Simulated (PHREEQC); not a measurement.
2.5 mol of Quartz (SiO2) reacts with 1 kg of water at 25 °C by the database's rate law, with 1.3 m² per mol, salt factor 1. O2 is buffered at 0.21 atm. No CO2 enters from the air. Nothing may precipitate in this run.

Base run: PHREEQC, ion-association model, phreeqc.dat. Each further column changes one thing. The table gives pH.

```csv
time (s),base,surface area ten times larger,temperature from 25 to 40 °C
1.25e7,6.99,6.97,6.76
3.75e7,6.99,6.94,6.74
5.00e7,6.99,6.92,6.74
7.50e7,6.98,6.90,6.73
1.00e8,6.98,6.88,6.71
1.12e8,6.98,6.87,6.71
1.38e8,6.97,6.86,6.70
1.62e8,6.97,6.85,6.69
1.75e8,6.97,6.84,6.69
2.00e8,6.96,6.84,6.68
```

 At this temperature some constants are extrapolated from 25 °C, and those without enthalpy data are left unchanged.
